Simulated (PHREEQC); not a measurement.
Part of a PHREEQC output (ion-association model, phreeqc.dat) (species under 1e-09 mol/kgw left out):

```
Initial solution 1.

-----------------------------Solution composition------------------------------

	Elements           Molality       Moles

	Cl                7.400e-04   7.400e-04
	Cu(2)             7.600e-03   7.600e-03
	Na                8.400e-05   8.400e-05
	S(6)              1.964e-02   1.964e-02
	Zn                3.700e-04   3.700e-04

----------------------------Description of solution----------------------------

                                       pH  =   1.841      Charge balance
                                       pe  =   4.000
    Specific Conductance (µS/cm,  20°C)  = 6397
                        Density (g/cm³)  =   1.00031
                               Volume (L)  =   1.00214
                        Activity of water  =   0.999
                 Ionic strength (mol/kgw)  =   4.293e-02
                       Mass of water (kg)  =   1.000e+00
                 Total alkalinity (eq/kg)  =  -2.400e-02
                       Temperature (°C)  =  20.00
                  Electrical balance (eq)  =   3.373e-14
 Percent error, 100*(Cat-|An|)/(Cat+|An|)  =   0.00
                               Iterations  =   9
                                  Total H  = 1.110364e+02
                                  Total O  = 5.558478e+01

----------------------------Distribution of species----------------------------

                                               Log       Log       Log    mole V
   Species          Molality    Activity  Molality  Activity     Gamma  cm³/mol

   H+              1.677e-02   1.443e-02    -1.776    -1.841    -0.065      0.00
   H2O             5.551e+01   9.993e-01     1.744    -0.000     0.000     18.05
Cl            7.400e-04
   Cl-             7.358e-04   6.073e-04    -3.133    -3.217    -0.083     18.06
   CuCl+           4.013e-06   3.320e-06    -5.396    -5.479    -0.082      2.19
   ZnCl+           1.819e-07   1.505e-07    -6.740    -6.823    -0.082    -19.21
   CuCl2           1.015e-09   1.025e-09    -8.994    -8.989     0.004     24.79
Cu(2)         7.600e-03
   Cu+2            5.172e-03   2.605e-03    -2.286    -2.584    -0.298    -26.13
   CuSO4           2.424e-03   2.448e-03    -2.615    -2.611     0.004     12.42
   CuCl+           4.013e-06   3.320e-06    -5.396    -5.479    -0.082      2.19
   CuOH+           2.180e-09   1.803e-09    -8.661    -8.744    -0.082     (0)
   CuCl2           1.015e-09   1.025e-09    -8.994    -8.989     0.004     24.79
Na            8.400e-05
   Na+             8.211e-05   6.853e-05    -4.086    -4.164    -0.079     -1.51
   NaSO4-          1.892e-06   1.585e-06    -5.723    -5.800    -0.077     15.40
S(6)          1.964e-02
   SO4-2           9.839e-03   4.768e-03    -2.007    -2.322    -0.315     14.43
   HSO4-           7.234e-03   6.013e-03    -2.141    -2.221    -0.080     40.06
   CuSO4           2.424e-03   2.448e-03    -2.615    -2.611     0.004     12.42
   ZnSO4           1.226e-04   1.238e-04    -3.912    -3.907     0.004     22.58
   Zn(SO4)2-2      1.045e-05   4.989e-06    -4.981    -5.302    -0.321    -16.66
   NaSO4-          1.892e-06   1.585e-06    -5.723    -5.800    -0.077     15.40
Zn            3.700e-04
   Zn+2            2.368e-04   1.152e-04    -3.626    -3.939    -0.313    -24.56
   ZnSO4           1.226e-04   1.238e-04    -3.912    -3.907     0.004     22.58
   Zn(SO4)2-2      1.045e-05   4.989e-06    -4.981    -5.302    -0.321    -16.66
   ZnCl+           1.819e-07   1.505e-07    -6.740    -6.823    -0.082    -19.21

------------------------------Saturation indices-------------------------------

  Phase               SI** log IAP   log K(293 K,   1 atm)

  H2(g)           -11.72    -14.81   -3.09  H2
  H2O(g)           -1.63     -0.00    1.63  H2O
  Halite           -8.95     -7.38    1.57  NaCl
  O2(g)           -61.55    -64.40   -2.85  O2
  Zn(OH)2(e)      -11.76     -0.26   11.50  Zn(OH)2

**For a gas, SI = log10(fugacity). Fugacity = pressure * phi / 1 atm.
  For ideal gases, phi = 1.
```

Question: What share of the Cu does its main species hold, and what mean charge does dissolved Cu carry?

Answer: Cu+2 holds 68 % of the Cu; over all its species the charge per Cu is 1.36.

Precipitation was switched off in this run. Rows of some solids may be left out of the saturation table. The pe isn't typed and stays at its default of 4, so the indices of metals, sulfur and redox gases mean little.
